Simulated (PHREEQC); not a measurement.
A made-up water analysis in mg/kgw, 25 °C, pH 6.17, pe 12: Na 0.026; K 0.00013; Ca 0.019; Mg 0.00159; Cl 0.0352; S(6) as SO4 0.0173; Alkalinity as HCO3 0.0503; Si as SiO2 0.000534; Zn 0.000166; Ni 0.000294.

Valence states are taken as typed.

Equilibrium calculation in PHREEQC: ion-association model, wateq4f.dat.

### Question
Give the saturation index SI = log(IAP/K) of Quartz (SiO2), SiO2(a) (SiO2), before anything precipitates. Which could form?

### Answer
Quartz -4.07; SiO2(a) -5.34. All of them are undersaturated.
